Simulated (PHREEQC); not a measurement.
Part of a PHREEQC output (ion-association model, phreeqc.dat) (species under 1e-09 mol/kgw left out):

```
Initial solution 1.

-----------------------------Solution composition------------------------------

	Elements           Molality       Moles

	C(4)              1.000e-03   1.000e-03
	Cl                1.600e-01   1.600e-01
	Mg                8.000e-02   8.000e-02
	Si                1.300e-06   1.300e-06

----------------------------Description of solution----------------------------

                                       pH  =   4.611      Charge balance
                                       pe  =   4.000
    Specific Conductance (µS/cm,  20°C)  = 12960
                        Density (g/cm³)  =   1.00454
                               Volume (L)  =   1.00311
                        Activity of water  =   0.996
                 Ionic strength (mol/kgw)  =   2.400e-01
                       Mass of water (kg)  =   1.000e+00
                 Total alkalinity (eq/kg)  =   1.698e-17
                       Total CO2 (mol/kg)  =   1.000e-03
                       Temperature (°C)  =  20.00
                  Electrical balance (eq)  =   5.779e-17
 Percent error, 100*(Cat-|An|)/(Cat+|An|)  =   0.00
                               Iterations  =   8
                                  Total H  = 1.110125e+02
                                  Total O  = 5.550825e+01

----------------------------Distribution of species----------------------------

                                               Log       Log       Log    mole V
   Species          Molality    Activity  Molality  Activity     Gamma  cm³/mol

   H+              3.093e-05   2.449e-05    -4.510    -4.611    -0.101      0.00
   H2O             5.551e+01   9.959e-01     1.744    -0.002     0.000     18.05
C(4)          1.000e-03
   CO2             9.690e-04   1.024e-03    -3.014    -2.990     0.024     34.19
   HCO3-           2.346e-05   1.728e-05    -4.630    -4.762    -0.133     25.28
   MgHCO3+         7.463e-06   5.273e-06    -5.127    -5.278    -0.151      5.57
   (CO2)2          1.537e-08   1.624e-08    -7.813    -7.789     0.024     68.37
Cl            1.600e-01
   Cl-             1.600e-01   1.126e-01    -0.796    -0.948    -0.152     18.31
Mg            8.000e-02
   Mg+2            7.999e-02   2.659e-02    -1.097    -1.575    -0.478    -20.71
   MgHCO3+         7.463e-06   5.273e-06    -5.127    -5.278    -0.151      5.57
   MgOH+           3.279e-09   2.480e-09    -8.484    -8.606    -0.121     (0)
Si            1.300e-06
   H4SiO4          1.300e-06   1.374e-06    -5.886    -5.862     0.024     52.53

------------------------------Saturation indices-------------------------------

  Phase               SI** log IAP   log K(293 K,   1 atm)

  Chalcedony       -2.25     -5.86   -3.61  SiO2
  Chrysotile      -21.62     11.21   32.83  Mg3Si2O5(OH)4
  CO2(g)           -1.58     -2.99   -1.41  CO2
  H2(g)           -17.26    -20.35   -3.09  H2
  H2O(g)           -1.64     -0.00    1.63  H2O
  O2(g)           -50.47    -53.32   -2.85  O2
  Quartz           -1.80     -5.86   -4.06  SiO2
  Sepiolite       -18.19     -2.29   15.89  Mg2Si3O7.5OH:3H2O
  Sepiolite(d)    -20.95     -2.29   18.66  Mg2Si3O7.5OH:3H2O
  SiO2(a)          -3.10     -5.86   -2.75  SiO2
  Talc            -22.48     -0.50   21.98  Mg3Si4O10(OH)2

**For a gas, SI = log10(fugacity). Fugacity = pressure * phi / 1 atm.
  For ideal gases, phi = 1.
```

**Question.** What share of the C does its main species hold, and what mean charge does dissolved C carry?

**Answer.** CO2 holds 97 % of the C; over all its species the charge per C is -0.02.

No solid was allowed to form. Rows of some solids may be left out of the saturation table. The pe isn't typed and stays at its default of 4, so the indices of metals, sulfur and redox gases mean little.
